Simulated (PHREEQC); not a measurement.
PHREEQC input (ion-association model, phreeqc.dat):

```
SOLUTION 1
  temp 78
  units mol/kgw
  pH 7 charge
  P 0.26
  Na 0.26
  K 0.0011
END
```

Output (species under 1e-12 mol/kgw left out):

```
Initial solution 1.

-----------------------------Solution composition------------------------------

	Elements           Molality       Moles

	K                 1.100e-03   1.100e-03
	Na                2.600e-01   2.600e-01
	P                 2.600e-01   2.600e-01

----------------------------Description of solution----------------------------

                                       pH  =   4.540      Charge balance
                                       pe  =   4.000
    Specific Conductance (µS/cm,  78°C)  = 39150
                        Density (g/cm³)  =   0.99505
                               Volume (L)  =   1.03637
                        Activity of water  =   0.991
                 Ionic strength (mol/kgw)  =   2.630e-01
                       Mass of water (kg)  =   1.000e+00
                 Total alkalinity (eq/kg)  =   1.100e-03
                       Temperature (°C)  =  78.00
                  Electrical balance (eq)  =   3.446e-14
 Percent error, 100*(Cat-|An|)/(Cat+|An|)  =   0.00
                               Iterations  =  12
                                  Total H  = 1.115313e+02
                                  Total O  = 5.654622e+01

----------------------------Distribution of species----------------------------

                                               Log       Log       Log    mole V
   Species          Molality    Activity  Molality  Activity     Gamma  cm³/mol

   H+              3.746e-05   2.881e-05    -4.426    -4.540    -0.114      0.00
   OH-             1.231e-08   8.105e-09    -7.910    -8.091    -0.181     -3.52
   H2O             5.551e+01   9.911e-01     1.744    -0.004     0.000     18.52
K             1.100e-03
   K+              1.099e-03   7.302e-04    -2.959    -3.137    -0.178     10.43
   KHPO4-          1.012e-06   7.156e-07    -5.995    -6.145    -0.151     36.66
Na            2.600e-01
   Na+             2.597e-01   1.842e-01    -0.585    -0.735    -0.149      0.61
   NaHPO4-         2.553e-04   1.805e-04    -3.593    -3.743    -0.151     65.00
P             2.600e-01
   H2PO4-          2.564e-01   1.812e-01    -0.591    -0.742    -0.151     32.70
   HPO4-2          2.119e-03   5.026e-04    -2.674    -3.299    -0.625      5.97
   H3PO4           1.238e-03   1.315e-03    -2.907    -2.881     0.026     49.04
   NaHPO4-         2.553e-04   1.805e-04    -3.593    -3.743    -0.151     65.00
   KHPO4-          1.012e-06   7.156e-07    -5.995    -6.145    -0.151     36.66
   PO4-3           6.854e-10   1.933e-11    -9.164   -10.714    -1.550    -24.24

------------------------------Saturation indices-------------------------------

  Phase               SI** log IAP   log K(351 K,   1 atm)

  H2(g)           -17.30    -20.43   -3.13  H2
  H2O(g)           -0.37     -0.00    0.37  H2O
  O2(g)           -33.91    -37.01   -3.10  O2

**For a gas, SI = log10(fugacity). Fugacity = pressure * phi / 1 atm.
  For ideal gases, phi = 1.
```

No solid was allowed to form. Species that the database lacks are ignored. Away from 25 °C the constants follow the database's enthalpies or fits; those with neither stay at their 25 °C values. Rows of some solids may be left out of the saturation table. The pe isn't typed and stays at its default of 4, so the indices of metals, sulfur and redox gases mean little. Solids whose constants lack an enthalpy keep their 25 °C log K in the table.
